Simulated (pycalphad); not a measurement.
## Phase fractions of Al-25.28Si (at.%)

All values are pycalphad results on the COST 507 light-alloy database (1999) (1 atm), not direct measurements. The data set is of 1999 and partly superseded. Phase fractions are per mole of atoms.

```json
[
 {"T (°C)": "802", "LIQUID": "1.000", "DIAMOND_A4": "-", "FCC_A1": "-"},
 {"T (°C)": "727", "LIQUID": "0.959", "DIAMOND_A4": "0.041", "FCC_A1": "-"},
 {"T (°C)": "652", "LIQUID": "0.899", "DIAMOND_A4": "0.101", "FCC_A1": "-"},
 {"T (°C)": "577", "LIQUID": "-", "DIAMOND_A4": "0.242", "FCC_A1": "0.758"},
 {"T (°C)": "502", "LIQUID": "-", "DIAMOND_A4": "(withheld)", "FCC_A1": "(withheld)"},
 {"T (°C)": "427", "LIQUID": "-", "DIAMOND_A4": "(withheld)", "FCC_A1": "(withheld)"},
 {"T (°C)": "352", "LIQUID": "-", "DIAMOND_A4": "0.252", "FCC_A1": "0.748"},
 {"T (°C)": "277", "LIQUID": "-", "DIAMOND_A4": "0.253", "FCC_A1": "0.747"}
]
```

Task: What belongs in the gaps?

Result: 
- 502, DIAMOND_A4: 0.247
- 502, FCC_A1: 0.753
- 427, DIAMOND_A4: 0.250
- 427, FCC_A1: 0.750

FCC_A1 is fcc; DIAMOND_A4 is diamond (Si).
